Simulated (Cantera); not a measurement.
Predominance diagram of Fe at 1250 K against the partial pressures of O2 and S2 (log10, bar). Standard-state values (1 bar) from the NASA 1993 polynomials, evaluated with Cantera. Candidates: Fe(γ), FeO(s), FeS(s), Fe2O3(s), Fe3O4(s). Only these pure phases compete in this equilibrium. FeO, FeS: taken at fixed stoichiometry.

```
log p(S2) \ log p(O2)
        columns: -14, -13.3, -12.6, -11.9, -11.2, -10.5, -9.8, -9.1, -8.4, -7.7, -7, -6.3, -5.6, -4.9, -4.2, -3.5, -2.8, -2.1, -1.4, -0.7, 0
      0  A A A A A A B B B B B B B B B B B B B B B
     -1  A A A A A C C B B B B B B B B B B B B B B
     -2  A A A A C C C B B B B B B B B B B B B B B
     -3  A A A C C C C C B B B B B B B B B B B B B
     -4  A A D C C C C C C B B B B B B B B B B B B
     -5  D D D C C C C C C B B B B B B B B B B B B
     -6  D D D C C C C C C C B B B B B B B B B B B
     -7  D D D C C C C C C C C B B B B B B B B B B
     -8  D D D C C C C C C C C C B B B B B B B B B
     -9  D D D C C C C C C C C C B B B B B B B B B
    -10  D D D C C C C C C C C C C B B B B B B B B
    -11  D D D C C C C C C C C C C E B B B B B B B
```

A: FeS(s); B: out of reach (another gas would pass 10 bar, or a non-metal would condense); C: Fe3O4(s); D: FeO(s); E: Fe2O3(s).
